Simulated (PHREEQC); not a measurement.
Predominance of Pb at 25 °C: total Pb 0.001 mol/kgw, in an inert sodium salt; pH is set by adding NaOH or an inert acid, and the ionic strength runs from 0.015 to 0.54 mol/kgw over the map. No CO2 enters from the air. The second axis is log10 of total S(6) in mol/kgw; Pb is present as Pb, under 0.21 atm of O2. Only these solids could form: Litharge, Anglesite, Larnakite.  Each point names the form that holds most of the Pb.

Equilibrium calculation in PHREEQC: ion-association model, wateq4f.dat.

**Question.** At log total S(6) = -1.9, how does the predominant form change with pH (grid from 1 to 9, step 0.5)?

**Answer.** Anglesite (solid) at pH 1 to 6; Larnakite (solid) at pH 6.5 to 9.

**Question.** At log total S(6) = -2.9, how does the predominant form change with pH (grid from 1 to 9, step 0.5)?

**Answer.** Pb+2 at pH 1; Anglesite (solid) at pH 1.5 to 5.5; Larnakite (solid) at pH 6 to 9.

Phases and species missing from the database can't appear, and slow reactions may keep a real system off this map.
